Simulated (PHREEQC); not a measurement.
PHREEQC input (ion-association model, wateq4f.dat):

```
SOLUTION_MASTER_SPECIES
  An  An-  0  An  62.0  # stands for a non-complexing anion
SOLUTION_SPECIES
  An- = An-
    -log_k 0
    -gamma 3.0 0
PHASES
  Fix_H+
    H+ = H+
    -log_k 0
SOLUTION 1
  temp 25
  units mmol/kgw
  pH 7 charge
  Cl 0.372
  Ni 0.11
  Cd 0.076
  Na 300
  An 300
END
SELECTED_OUTPUT 1
  -reset false
  -pH true
  -pe true
  -ionic_strength true
  -water true
  -totals Cd Cl Na Ni
  -molalities Hfo_wOH Hfo_wOH2+ Hfo_wO- Hfo_sOH Hfo_sOH2+ Hfo_sO- Hfo_sOCd+ Hfo_wOCd+ Hfo_sONi+ Hfo_wONi+
  -saturation_indices Cd(OH)2 CdOHCl Ni(OH)2 Halite
USER_PUNCH 1
  -headings sigma psi
  10 PUNCH EDL("sigma", "Hfo"), EDL("psi", "Hfo")
PRINT
  -reset false
USE solution 1
SURFACE 1
  Hfo_wOH 0.000146067 600 0.065
  Hfo_sOH 3.65169e-06
EQUILIBRIUM_PHASES 1
  Fix_H+ -4 HAn 10
    -force_equality true
  O2(g) -0.68 10
END
# ... the last block is repeated for the other 16 points of pH, with NaOH or the acid as the point needs
```

Selected output (columns that matter, 17 of 17 rows; pH added in front):

```
pH	mu	Cd	Na	Ni	m_Hfo_wOH	m_Hfo_wOH2+	m_Hfo_wO-	m_Hfo_sOH	si_Cd(OH)2	si_CdOHCl	si_Ni(OH)2	si_Halite	sigma	psi
4	0.30075	7.5999e-05	0.3	0.00011	8.4448e-06	0.00013761	1.1872e-08	2.1098e-07	-10.321	-7.7836	-7.3061	-5.8422	0.34896	0.12292
4.38	0.30068	7.5994e-05	0.3	0.00010999	1.6803e-05	0.00012921	5.0058e-08	4.1856e-07	-9.5607	-7.4036	-6.5461	-5.8422	0.32757	0.11974
4.75	0.30064	7.597e-05	0.3	0.00010996	2.9137e-05	0.00011676	1.6657e-07	7.1556e-07	-8.8209	-7.0337	-5.8062	-5.8422	0.29573	0.11459
5.12	0.30062	7.5864e-05	0.3	0.00010984	4.4502e-05	0.00010111	4.4872e-07	1.0249e-06	-8.0815	-6.6643	-5.0667	-5.8422	0.25552	0.10729
5.5	0.3006	7.55e-05	0.3	0.00010939	6.122e-05	8.3767e-05	1.025e-06	1.0888e-06	-7.3236	-6.2864	-4.3085	-5.8422	0.21111	0.097834
5.88	0.30058	7.485e-05	0.3	0.00010853	7.6807e-05	6.6994e-05	2.0173e-06	6.733e-07	-6.5673	-5.9102	-3.552	-5.8422	0.16866	0.086922
6.25	0.30057	7.4276e-05	0.3	0.00010743	8.924e-05	5.2282e-05	3.4896e-06	2.5152e-07	-5.8307	-5.5435	-2.8164	-5.8422	0.1317	0.075259
6.62	0.30055	7.3454e-05	0.3	0.0001048	9.7534e-05	3.8702e-05	5.6309e-06	7.5189e-08	-5.0955	-5.1784	-2.0872	-5.8422	0.10104	0.063381
7	0.30052	7.1187e-05	0.3	9.7186e-05	9.8772e-05	2.3961e-05	9.3277e-06	2.308e-08	-4.3492	-4.812	-1.3601	-5.8421	0.079827	0.053544
7.38	0.30051	6.6859e-05	0.30004	8.4229e-05	8.7583e-05	1.054e-05	1.6673e-05	9.0232e-09	-3.6167	-4.4594	-0.6626	-5.842	0.0712	0.049076
7.75	0.30049	6.1821e-05	0.30008	7.1453e-05	6.5376e-05	3.4807e-06	2.813e-05	4.1998e-09	-2.9112	-4.1239	0.0052	-5.8419	0.06946	0.048139
8.12	0.30048	5.7176e-05	0.30011	6.1444e-05	4.0843e-05	9.4242e-07	4.0549e-05	1.9813e-09	-2.2063	-3.7889	0.6777	-5.8418	0.06871	0.047731
8.5	0.30047	5.3633e-05	0.30013	5.4832e-05	2.1597e-05	2.1213e-07	5.0371e-05	8.903e-10	-1.4769	-3.4395	1.3831	-5.8418	0.067729	0.047194
8.88	0.30047	5.1411e-05	0.30015	5.1472e-05	1.0306e-05	4.3259e-08	5.625e-05	3.9066e-10	-0.742	-3.0847	2.1003	-5.8418	0.066576	0.046557
9.25	0.30047	4.9743e-05	0.30019	5.0768e-05	4.8423e-06	9.0469e-09	5.9376e-05	1.7547e-10	-0.0324	-2.7452	2.7856	-5.8418	0.064624	0.045465
9.62	0.30049	4.6682e-05	0.30025	5.3641e-05	2.4054e-06	2.1506e-09	6.1632e-05	8.3062e-11	0.6411	-2.4419	3.3885	-5.8419	0.059489	0.042511
10	0.30055	3.9213e-05	0.30041	6.31e-05	1.412e-06	7.0679e-10	6.4618e-05	4.4412e-11	1.2259	-2.2372	3.7929	-5.8419	0.047175	0.034933
```

Along this series the solution becomes supersaturated in solids that the run did not let form, among them Cd(OH)2, Ni(OH)2.
